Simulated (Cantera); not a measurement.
Cantera run:

```python
import numpy as np
import cantera as ct

gas_names = """
    N
""".split()
cond_names = """
    Zr(a) Zr(b) Zr(L) ZrN(s) ZrN(L)
""".split()


# ... load() reads the species with a 1 bar reference pressure and builds the phases ...
species = {s.name: s for s in load("nasa_gas.yaml", gas_names) + load("nasa_condensed.yaml", cond_names)}
# Each term lists the table entries of one substance; the one whose range holds T is used.
reactions = {
    'N(g) + Zr = ZrN':
        [(-1, ['N']), (-1, ['Zr(a)', 'Zr(b)', 'Zr(L)']), (1, ['ZrN(s)', 'ZrN(L)'])],
}


def pick(names, T):
    return next(species[n] for n in names if species[n].thermo.min_temp <= T <= species[n].thermo.max_temp)


results = []
for label, terms in reactions.items():
    print(label)
    print("     T/K   dH/kJ  dS/(J/K)   dG/kJ   log10 K")
    for T in [1523, 1573, 1623, 1673, 1723, 1773, 1823]:
        used = [(nu, pick(names, T)) for nu, names in terms]
        dH = sum(nu * s.thermo.h(T) for nu, s in used) / 1e6
        dS = sum(nu * s.thermo.s(T) for nu, s in used) / 1e3
        dG = dH - T * dS / 1e3
        logK = -dG * 1e6 / (ct.gas_constant * T * np.log(10))
        results.append((label, T, dH, dS, dG, logK, [s.name for _, s in used]))
        print(f"{T:8g} {dH:8.1f} {dS:8.1f} {dG:8.1f} {logK:8.2f}")
```

Result:

```
N(g) + Zr = ZrN
     T/K   dH/kJ  dS/(J/K)   dG/kJ   log10 K
    1523   -839.8   -155.9   -602.3    20.66
    1573   -839.5   -155.7   -594.5    19.74
    1623   -839.2   -155.5   -586.8    18.88
    1673   -838.9   -155.3   -579.0    18.08
    1723   -838.6   -155.2   -571.2    17.32
    1773   -838.3   -155.0   -563.5    16.60
    1823   -838.0   -154.8   -555.7    15.92
```

Standard-state values (1 bar) from the NASA 1993 polynomials, evaluated with Cantera. ZrN: taken at fixed stoichiometry. Condensed species are held in their standard states even where they would react or evaporate.
